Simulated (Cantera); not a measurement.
Feed: 1 mol Al2O3, 0.16 mol MgCl2, 0.6 mol O2, at 2300 K and 1.33 mbar.

Equilibrium computed with Cantera from the NASA thermochemical tables; the gas is ideal and each condensed phase is pure. Candidate condensed phases: Al, AlCl3, Al2O3, Mg, MgAl2O4, MgCl2, MgO; 22 gas species. Mutual solubility and eutectic melting of coexisting phases are not modelled. Condensed phases not in the tables: alloys, solid solutions and most ternary compounds. Equilibrium is a limit: real reactors are often held back by kinetics, nucleation or transport.

Base state: O2 0.541, Cl 0.351, O 0.100, MgCl2 0.00422, Mg 0.00241, AlOCl 0.000860, MgCl 0.000352, MgO 0.000173 (mole fractions); condensed: Al2O3(s) + MgAl2O4(s).

Problem. What changes in the equilibrium state with this change: temperature from 2300 K to 773.15 K?

Solution. 
```json
[
 {"species": "O2", "before": "0.541", "after": "0.765"},
 {"species": "Cl2", "before": "4.09e-5", "after": "0.235"},
 {"species": "Cl", "before": "0.351", "after": "6.52e-5"},
 {"species": "O", "before": "0.100", "after": "<1e-9"},
 {"species": "AlOCl", "before": "0.000860", "after": "<1e-9"},
 {"species": "MgCl2", "before": "0.00422", "after": "2.61e-9"},
 {"species": "Mg", "before": "0.00241", "after": "<1e-9"},
 {"species": "MgCl", "before": "0.000352", "after": "<1e-9"},
 {"species": "MgO", "before": "0.000173", "after": "<1e-9"},
 {"species": "AlCl", "before": "5.75e-5", "after": "<1e-9"},
 {"species": "AlO", "before": "1.36e-5", "after": "<1e-9"},
 {"species": "Al2O3(s), mol", "before": "0.846", "after": "0.840"},
 {"species": "MgAl2O4(s), mol", "before": "0.154", "after": "0.160"}
]
```
Condensed phases not in the tables: AlOCl, alloys, solid solutions and most ternary compounds.

Problem. What changes in the equilibrium state with this change: temperature from 2300 K to 823.15 K?

Solution. 
```tsv
species	before	after
O2	0.541	0.765
Cl2	4.09e-5	0.235
Cl	0.351	0.000209
O	0.100	<1e-9
AlOCl	0.000860	<1e-9
MgCl2	0.00422	2.26e-8
Mg	0.00241	<1e-9
MgCl	0.000352	<1e-9
MgO	0.000173	<1e-9
AlCl	5.75e-5	<1e-9
Al2O3(s), mol	0.846	0.840
MgAl2O4(s), mol	0.154	0.160
```
Condensed phases not in the tables: AlOCl, alloys, solid solutions and most ternary compounds.
